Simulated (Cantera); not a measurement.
Feed: 1 mol TiCl4, 0.24 mol NH3, 17 mol N2, held at 1875 °C and 750 Torr.

Cantera equilibrium calculation (NASA polynomials, part measured and part estimated; ideal gas, pure solids and liquids). The tables' values for TiCl2 are old estimates; treat these amounts as uncertain. Kinetics and transport are ignored.

```csv
species,before,after
N2,0.904,0.875
HCl,0.0371,0.0644
TiCl3,0.0395,0.0375
H2,0.000390,0.0124
TiCl4,0.0116,0.00338
Cl2,2.11e-5,1.99e-6
TiCl,2.00e-6,2.01e-5
H,8.24e-5,0.000465
Cl,0.00574,0.00176
TiCl2,0.00171,0.00529
"TiN(s), mol",0,0.0890
```
Gas species are given as mole fractions.

Question: What was changed between the two runs?
(A) NH3 from 0.24 to 36 mol
(B) NH3 from 0.24 to 0.59 mol
(C) temperature from 1875 °C to 1950 °C
(D) temperature from 1875 °C to 1650 °C

Answer: B, NH3 from 0.24 to 0.59 mol. TiN: taken at fixed stoichiometry
